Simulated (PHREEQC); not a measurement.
Part of a PHREEQC output (ion-association model, wateq4f.dat) (species under 1e-09 mol/kgw left out):

```
Initial solution 1.

-----------------------------Solution composition------------------------------

	Elements           Molality       Moles

	K                 2.600e-03   2.600e-03
	P                 1.300e-03   1.300e-03

----------------------------Description of solution----------------------------

                                       pH  =   9.083      Charge balance
                                       pe  =   4.000
                        Activity of water  =   1.000
                 Ionic strength (mol/kgw)  =   3.878e-03
                       Mass of water (kg)  =   1.000e+00
                 Total alkalinity (eq/kg)  =   1.300e-03
                       Temperature (°C)  =  25.00
                  Electrical balance (eq)  =   1.701e-14
 Percent error, 100*(Cat-|An|)/(Cat+|An|)  =   0.00
                               Iterations  =   9
                                  Total H  = 1.110138e+02
                                  Total O  = 5.551143e+01

----------------------------Distribution of species----------------------------

                                               Log       Log       Log    mole V
   Species          Molality    Activity  Molality  Activity     Gamma  cm³/mol

   OH-             1.298e-05   1.212e-05    -4.887    -4.916    -0.030     (0)
   H2O             5.551e+01   9.999e-01     1.744    -0.000     0.000     18.07
K             2.600e-03
   K+              2.595e-03   2.424e-03    -2.586    -2.615    -0.030     (0)
   KHPO4-          4.956e-06   4.640e-06    -5.305    -5.333    -0.029     (0)
P             1.300e-03
   HPO4-2          1.280e-03   9.817e-04    -2.893    -3.008    -0.115     (0)
   H2PO4-          1.395e-05   1.306e-05    -4.855    -4.884    -0.029     (0)
   KHPO4-          4.956e-06   4.640e-06    -5.305    -5.333    -0.029     (0)
   PO4-3           9.736e-07   5.359e-07    -6.012    -6.271    -0.259     (0)

------------------------------Saturation indices-------------------------------

  Phase               SI** log IAP   log K(298 K,   1 atm)

  H2(g)           -26.17    -29.32   -3.15  H2
  H2O(g)           -1.51     -0.00    1.51  H2O
  O2(g)           -30.86    -33.75   -2.89  O2

**For a gas, SI = log10(fugacity). Fugacity = pressure * phi / 1 atm.
  For ideal gases, phi = 1.
```

### Question
What share of the P does its main species hold, and what mean charge does dissolved P carry?

### Answer
HPO4-2 holds 98 % of the P; over all its species the charge per P is -1.99.

Precipitation was switched off in this run. H3PO4, which wateq4f.dat lacks, is added to it with the constant of phreeqc.dat. Rows of some solids may be left out of the saturation table. The pe isn't typed and stays at its default of 4, so the indices of metals, sulfur and redox gases mean little.
